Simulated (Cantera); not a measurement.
Feed: 1 mol CHF₃, 0.01 mol HCl, held at 1248 K and 36.0 Pa.

Equilibrium computed with Cantera from the NASA thermochemical tables; the gas is ideal and each condensed phase is pure. Candidate condensed phases: C, C₆H₆, C₇H₈, C₈H₁₈; 118 gas species. Gases not in the tables: C₂F₆ and larger saturated fluorocarbons. Equilibrium is a limit: real reactors are often held back by kinetics, nucleation or transport.

Base state: HF 0.664, CF₄ 0.329, Cl 0.00372, HCl 0.00263, CClF₃ 8.53e-5, Cl₂ 8.51e-5, CF₂ 1.38e-5 (mole fractions); condensed: C(graphite).

Problem. What changes in the equilibrium state with this change: HCl from 0.01 to 0.43 mol?

Solution. 
```json
[
 {"species": "HF", "before": "0.664", "after": "0.628"},
 {"species": "CF₄", "before": "0.329", "after": "0.202"},
 {"species": "Cl", "before": "0.00372", "after": "0.0762"},
 {"species": "HCl", "before": "0.00263", "after": "0.0574"},
 {"species": "Cl₂", "before": "8.51e-5", "after": "0.0356"},
 {"species": "CClF₃", "before": "8.53e-5", "after": "0.00121"},
 {"species": "CF₂", "before": "1.38e-5", "after": "1.08e-5"},
 {"species": "C(graphite), mol", "before": "0.501", "after": "0.577"}
]
```

Problem. What changes in the equilibrium state with this change: temperature from 1248 K to 1398 K?

Solution. 
```
species            before     after
----------------  -------  --------
HF                  0.664     0.665
CF₄                 0.329     0.328
Cl                0.00372   0.00587
HCl               0.00263  0.000659
F                 3.41e-6   8.96e-5
CF₂               1.38e-5  0.000251
CF₃               2.50e-6   2.62e-5
Cl₂               8.51e-5   1.58e-5
CClF₃             8.53e-5   3.46e-5
C(graphite), mol    0.501     0.502
```
